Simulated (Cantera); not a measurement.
A perfectly stirred reactor is fed with 0.310 % C2H4, 2.72 % O2, 97.0 % N2, equivalence ratio 0.34, at 110000 Pa; it is held at 1550 K, and followed from long to short residence time.

Model: GRI-Mech 3.0 (53 species, 325 reactions), integrated in Cantera. GRI-Mech 3.0 was tuned for natural gas; its chemistry of ethylene as a main component is partial and can be far from experiment.

x: mole fraction; the columns are a selection and need not sum to one.

```tsv
τ (s)	x C2H4	x O2	x CH2CO	x C2H	x H2O
12	1.43e-7	0.0178	5.09e-8	7.44e-12	0.00619
2.2	3.92e-7	0.0178	1.74e-7	2.16e-11	0.00617
0.40	9.79e-7	0.0178	5.49e-7	5.66e-11	0.00614
0.071	2.28e-6	0.0179	1.56e-6	1.41e-10	0.00608
0.013	5.04e-6	0.0179	3.74e-6	3.52e-10	0.00594
0.0023	…	0.0183	…	…	0.00562
0.00041	…	0.0191	…	…	…
```

What belongs in the gaps?


- 0.0023, x C2H4: 1.24e-5
- 0.0023, x CH2CO: 8.48e-6
- 0.0023, x C2H: 1.06e-9
- 0.00041, x C2H4: 4.44e-5
- 0.00041, x CH2CO: 2.48e-5
- 0.00041, x C2H: 5.22e-9
- 0.00041, x H2O: 0.00506
